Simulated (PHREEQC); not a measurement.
Part of a PHREEQC output (ion-association model, phreeqc.dat) (species under 1e-09 mol/kgw left out):

```
Initial solution 1.

-----------------------------Solution composition------------------------------

	Elements           Molality       Moles

	C(4)              9.900e-04   9.900e-04
	Li                1.980e-03   1.980e-03

----------------------------Description of solution----------------------------

                                       pH  =  10.185      Charge balance
                                       pe  =   4.000
    Specific Conductance (µS/cm,  40°C)  = 344
                        Density (g/cm³)  =   0.99229
                               Volume (L)  =   1.00785
                        Activity of water  =   1.000
                 Ionic strength (mol/kgw)  =   2.495e-03
                       Mass of water (kg)  =   1.000e+00
                 Total alkalinity (eq/kg)  =   1.980e-03
                       Total CO2 (mol/kg)  =   9.900e-04
                       Temperature (°C)  =  40.00
                  Electrical balance (eq)  =   3.040e-13
 Percent error, 100*(Cat-|An|)/(Cat+|An|)  =   0.00
                               Iterations  =   8
                                  Total H  = 1.110134e+02
                                  Total O  = 5.550966e+01

----------------------------Distribution of species----------------------------

                                               Log       Log       Log    mole V
   Species          Molality    Activity  Molality  Activity     Gamma  cm³/mol

   OH-             4.748e-04   4.485e-04    -3.323    -3.348    -0.025     -3.77
   H2O             5.551e+01   9.999e-01     1.744    -0.000     0.000     18.16
C(4)          9.900e-04
   CO3-2           5.153e-04   4.129e-04    -3.288    -3.384    -0.096     -4.80
   HCO3-           4.747e-04   4.491e-04    -3.324    -3.348    -0.024     25.48
   CO2             5.812e-08   5.815e-08    -7.236    -7.235     0.000     35.16
Li            1.980e-03
   Li+             1.980e-03   1.874e-03    -2.703    -2.727    -0.024     -1.76

------------------------------Saturation indices-------------------------------

  Phase               SI** log IAP   log K(313 K,   1 atm)

  CO2(g)           -5.61     -7.24   -1.63  CO2
  H2(g)           -28.45    -31.58   -3.13  H2
  H2O(g)           -1.14     -0.00    1.14  H2O
  O2(g)           -21.62    -24.61   -2.98  O2

**For a gas, SI = log10(fugacity). Fugacity = pressure * phi / 1 atm.
  For ideal gases, phi = 1.
```

Task: What share of the C does its main species hold, and what mean charge does dissolved C carry?

Result: CO3-2 holds 52 % of the C; over all its species the charge per C is -1.52.

Precipitation was switched off in this run. Species that the database lacks are ignored. Constants without temperature data keep their 25 °C values here. Rows of some solids may be left out of the saturation table. The pe isn't typed and stays at its default of 4, so the indices of metals, sulfur and redox gases mean little. Solids whose constants lack an enthalpy keep their 25 °C log K in the table.
